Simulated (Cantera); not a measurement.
Charge: 1 mol CHF3, 0.16 mol HCl, 11 mol H2, at 673 K and 10.0 Torr.

These are equilibrium values from Cantera (NASA tables, ideal gas, pure condensed phases), not measurements of a reactor. Candidate condensed phases: C, C6H6, C7H8, C8H18; 118 gas species. Rates play no part.

Base state: H2 0.658, HF 0.247, CH4 0.0822, HCl 0.0132 (mole fractions); condensed: gas only.

Q: What changes in the equilibrium state with this change: CHF3 replaced by c-C4F8?

A: 
```json
[
 {"species": "HF", "before": "0.247", "after": "0.546"},
 {"species": "H2", "before": "0.658", "after": "0.409"},
 {"species": "CH4", "before": "0.0822", "after": "0.0341"},
 {"species": "HCl", "before": "0.0132", "after": "0.0109"},
 {"species": "C(graphite), mol", "before": "0", "after": "3.50"}
]
```
The feed counts by its element totals alone.
